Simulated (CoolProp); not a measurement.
A single-stage vapour-compression cycle with the fluid: evaporating at 290.15 K (dew point), condensing at 323.15 K (bubble point), superheat 0 K, subcooling 8 K, compressor efficiency 0.7, no pressure losses. The same conditions are run with several fluids, on thermodynamics alone (safety and materials aside).

The numbers come from the reference Helmholtz-energy equation of state of each fluid (R407C: Lemmon 2003; R1224YDZ: Akasaka 2023; CF3OCH3 (HFE-143m): Akasaka 2012; ammonia: Gao 2020; R1336mzz(E): Akasaka 2023; R22: Kamei 1995) in CoolProp. Blends and air are pseudo-pure fits.

```csv
fluid,cooling COP,pressure ratio,discharge temperature (K),refrigerating effect (kJ/kg),volumetric capacity (kJ/m³)
R407C,4.46,2.76,345.8,154,5260
R1224YDZ,5.66,3.01,326.5,139,995
CF3OCH3 (HFE-143m),5.43,2.49,329.9,147,3180
ammonia,5.54,2.61,381.4,1080,6570
R1336mzz(E),5.52,2.97,323.1,117,1230
R22,5.38,2.32,345.9,159,5600
```

The compression ends wet for: R1336mzz(E).
